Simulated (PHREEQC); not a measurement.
0.01 mol of Quartz (SiO2) reacts with 1 kg of water at 10 °C by the database's rate law, with 1.2 m² per mol, salt factor 1. Oxygen alone is held at its pressure in air (log pO2 = -0.68). No CO2 enters from the air. No other solid was allowed to form.

Base run: PHREEQC, ion-association model, phreeqc.dat. Each further column changes one thing. The table gives dissolved Si (mol/kgw).

```tsv
time (s)	base	surface area ten times larger	temperature from 10 to 25 °C
2.50e7	8.91e-10	8.91e-9	6.10e-9
5.00e7	1.78e-9	1.78e-8	1.22e-8
1.00e8	3.56e-9	3.56e-8	2.44e-8
1.25e8	4.45e-9	4.45e-8	3.05e-8
1.50e8	5.35e-9	5.34e-8	3.66e-8
2.00e8	7.13e-9	7.12e-8	4.88e-8
2.25e8	8.02e-9	8.01e-8	5.48e-8
2.75e8	9.80e-9	9.79e-8	6.70e-8
3.00e8	1.07e-8	1.07e-7	7.31e-8
3.25e8	1.16e-8	1.16e-7	7.92e-8
3.75e8	1.34e-8	1.33e-7	9.14e-8
4.00e8	1.43e-8	1.42e-7	9.75e-8
```

At this temperature some constants are extrapolated from 25 °C, and those without enthalpy data are left unchanged.
